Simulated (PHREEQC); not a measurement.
PHREEQC input (ion-association model, phreeqc.dat):

```
SOLUTION 1
  temp 66
  units mol/kgw
  pH 7 charge
  Cl 0.0069
  S(6) 0.021
  Mn(2) 0.021
END
```

Output:

```
Initial solution 1.

-----------------------------Solution composition------------------------------

	Elements           Molality       Moles

	Cl                6.900e-03   6.900e-03
	Mn(2)             2.100e-02   2.100e-02
	S(6)              2.100e-02   2.100e-02

----------------------------Description of solution----------------------------

                                       pH  =   2.563      Charge balance
                                       pe  =   4.000
    Specific Conductance (µS/cm,  66°C)  = 7612
                        Density (g/cm³)  =   0.98308
                               Volume (L)  =   1.02069
                        Activity of water  =   0.999
                 Ionic strength (mol/kgw)  =   5.091e-02
                       Mass of water (kg)  =   1.000e+00
                 Total alkalinity (eq/kg)  =  -6.900e-03
                       Temperature (°C)  =  66.00
                  Electrical balance (eq)  =  -8.020e-14
 Percent error, 100*(Cat-|An|)/(Cat+|An|)  =  -0.00
                               Iterations  =   9
                                  Total H  = 1.110193e+02
                                  Total O  = 5.559022e+01

----------------------------Distribution of species----------------------------

                                               Log       Log       Log    mole V
   Species          Molality    Activity  Molality  Activity     Gamma  cm³/mol

   H+              3.246e-03   2.736e-03    -2.489    -2.563    -0.074      0.00
   OH-             6.064e-11   4.831e-11   -10.217   -10.316    -0.099     -3.79
   H2O             5.551e+01   9.993e-01     1.744    -0.000     0.000     18.38
Cl            6.900e-03
   Cl-             6.743e-03   5.393e-03    -2.171    -2.268    -0.097     18.16
   MnCl+           1.565e-04   1.271e-04    -3.805    -3.896    -0.091      1.32
   MnCl2           2.957e-07   2.992e-07    -6.529    -6.524     0.005     54.21
   MnCl3-          5.474e-10   4.444e-10    -9.262    -9.352    -0.091     41.56
H(0)          7.316e-17
   H2              3.658e-17   3.701e-17   -16.437   -16.432     0.005     28.58
Mn(2)         2.100e-02
   Mn+2            1.275e-02   5.785e-03    -1.894    -2.238    -0.343    -19.02
   MnSO4           8.091e-03   8.187e-03    -2.092    -2.087     0.005     11.12
   MnCl+           1.565e-04   1.271e-04    -3.805    -3.896    -0.091      1.32
   MnCl2           2.957e-07   2.992e-07    -6.529    -6.524     0.005     54.21
   MnOH+           1.263e-09   1.025e-09    -8.899    -8.989    -0.091     (0)
   MnCl3-          5.474e-10   4.444e-10    -9.262    -9.352    -0.091     41.56
   Mn(OH)3-        5.503e-30   4.467e-30   -29.259   -29.350    -0.091     (0)
O(0)          0.000e+00
   O2              0.000e+00   0.000e+00   -47.890   -47.885     0.005     32.63
S(6)          2.100e-02
   SO4-2           9.254e-03   4.001e-03    -2.034    -2.398    -0.364     16.89
   MnSO4           8.091e-03   8.187e-03    -2.092    -2.087     0.005     11.12
   HSO4-           3.654e-03   2.947e-03    -2.437    -2.531    -0.093     41.65

------------------------------Saturation indices-------------------------------

  Phase               SI** log IAP   log K(339 K,   1 atm)

  H2(g)           -13.29    -16.43   -3.14  H2
  H2O(g)           -0.59     -0.00    0.59  H2O
  Hausmannite     -30.32     21.79   52.11  Mn3O4
  Manganite       -15.89      9.45   25.34  MnOOH
  O2(g)           -44.80    -47.89   -3.08  O2
  Pyrochroite     -12.31      2.89   15.20  Mn(OH)2
  Pyrolusite      -19.60     16.01   35.61  MnO2:H2O

**For a gas, SI = log10(fugacity). Fugacity = pressure * phi / 1 atm.
  For ideal gases, phi = 1.
```

This is a speciation only: nothing precipitates in the calculation. Away from 25 °C the constants follow the database's enthalpies or fits; those with neither stay at their 25 °C values. Rows of some solids may be left out of the saturation table. The pe isn't typed and stays at its default of 4, so the indices of metals, sulfur and redox gases mean little. Solids whose constants lack an enthalpy keep their 25 °C log K in the table.
